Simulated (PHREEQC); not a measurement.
**City or well water: an equilibrium model**

Model water analysis in mmol/kgw, 79 °C, pH 6.7, pe 8:

```tsv
constituent	mmol/kgw
Na	2.17
K	0.925
Ca	0.643
Mg	0.128
Cl	1.7
S(6)	0.743
Alkalinity (meq/kgw)	1.49
Ba	0.0129
Li	0.0622
Cu(2)	0.00478
F	0.0123
Sr	0.022
N(5)	0.0792
```

Valence states are taken as typed.

All values are PHREEQC results (ion-association model, wateq4f.dat), not measurements.

The ionic strength is 0.00592 mol/kgw. The charge-balance error is 0.1 %.

```
species  molality  activity   log γ
-------  --------  --------  ------
Na+       0.00216   0.00198  -0.039
Cl-       0.00170   0.00155  -0.040
HCO3-     0.00146   0.00134  -0.038
K+       0.000919  0.000838  -0.040
SO4-2    0.000646  0.000452  -0.155
CO2      0.000576  0.000577   0.001
Ca+2     0.000575  0.000403  -0.154
Mg+2     0.000101   7.13e-5  -0.152
NO3-      7.92e-5   7.21e-5  -0.041
```

No solid was allowed to form. Examples of supersaturated solids here: Malachite, Barite. Others may be too. Complexes and solids missing from the database can't appear. At this temperature some constants are extrapolated from 25 °C, and those without enthalpy data are left unchanged.
